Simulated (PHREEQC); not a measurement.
Part of a PHREEQC output (ion-association model, wateq4f.dat) (species under 1e-09 mol/kgw left out):

```
Initial solution 1.

-----------------------------Solution composition------------------------------

	Elements           Molality       Moles

	Br                1.400e-04   1.400e-04
	Cl                1.160e-03   1.160e-03
	K                 1.400e-04   1.400e-04
	Pb                5.800e-04   5.800e-04

----------------------------Description of solution----------------------------

                                       pH  =   5.521      Charge balance
                                       pe  =   4.000
                        Activity of water  =   1.000
                 Ionic strength (mol/kgw)  =   1.828e-03
                       Mass of water (kg)  =   1.000e+00
                 Total alkalinity (eq/kg)  =   2.512e-18
                       Temperature (°C)  =  25.00
                  Electrical balance (eq)  =   9.728e-17
 Percent error, 100*(Cat-|An|)/(Cat+|An|)  =   0.00
                               Iterations  =   7
                                  Total H  = 1.110124e+02
                                  Total O  = 5.550622e+01

----------------------------Distribution of species----------------------------

                                               Log       Log       Log    mole V
   Species          Molality    Activity  Molality  Activity     Gamma  cm³/mol

   H+              3.150e-06   3.013e-06    -5.502    -5.521    -0.019      0.00
   OH-             3.485e-09   3.322e-09    -8.458    -8.479    -0.021     (0)
   H2O             5.551e+01   1.000e+00     1.744    -0.000     0.000     18.07
Br            1.400e-04
   Br-             1.363e-04   1.300e-04    -3.865    -3.886    -0.021     (0)
   PbBr+           3.667e-06   3.497e-06    -5.436    -5.456    -0.021     (0)
Cl            1.160e-03
   Cl-             1.139e-03   1.086e-03    -2.943    -2.964    -0.021     (0)
   PbCl+           2.071e-05   1.975e-05    -4.684    -4.704    -0.021     (0)
   PbCl2           3.398e-08   3.400e-08    -7.469    -7.469     0.000     (0)
K             1.400e-04
   K+              1.400e-04   1.335e-04    -3.854    -3.875    -0.021     (0)
Pb            5.800e-04
   Pb+2            5.524e-04   4.568e-04    -3.258    -3.340    -0.083     (0)
   PbCl+           2.071e-05   1.975e-05    -4.684    -4.704    -0.021     (0)
   PbBr+           3.667e-06   3.497e-06    -5.436    -5.456    -0.021     (0)
   PbOH+           3.100e-06   2.956e-06    -5.509    -5.529    -0.021     (0)
   Pb2OH+3         4.636e-08   3.023e-08    -7.334    -7.520    -0.186     (0)
   PbCl2           3.398e-08   3.400e-08    -7.469    -7.469     0.000     (0)

------------------------------Saturation indices-------------------------------

  Phase               SI** log IAP   log K(298 K,   1 atm)

  Cotunnite        -4.50     -9.27   -4.77  PbCl2
  H2(g)           -19.04    -22.19   -3.15  H2
  H2O(g)           -1.51     -0.00    1.51  H2O
  Litharge         -5.02      7.70   12.72  PbO
  Massicot         -5.21      7.70   12.91  PbO
  Minium          -31.54     42.15   73.69  Pb3O4
  O2(g)           -45.10    -48.00   -2.89  O2
  Pb(OH)2          -0.45      7.70    8.15  Pb(OH)2
  Pb2O(OH)2       -10.80     15.40   26.20  PbO:Pb(OH)2
  Pb2O3           -26.59     34.45   61.04  Pb2O3
  PbMetal         -15.61    -11.34    4.27  Pb
  PbO:0.3H2O       -5.28      7.70   12.98  PbO:0.33H2O
  Plattnerite     -22.56     26.74   49.30  PbO2

**For a gas, SI = log10(fugacity). Fugacity = pressure * phi / 1 atm.
  For ideal gases, phi = 1.
```

**Question.** What share of the Cl does its main species hold, and what mean charge does dissolved Cl carry?

**Answer.** Cl- holds 98 % of the Cl; over all its species the charge per Cl is -0.96.

Precipitation was switched off in this run. Rows of some solids may be left out of the saturation table. The pe isn't typed and stays at its default of 4, so the indices of metals, sulfur and redox gases mean little.
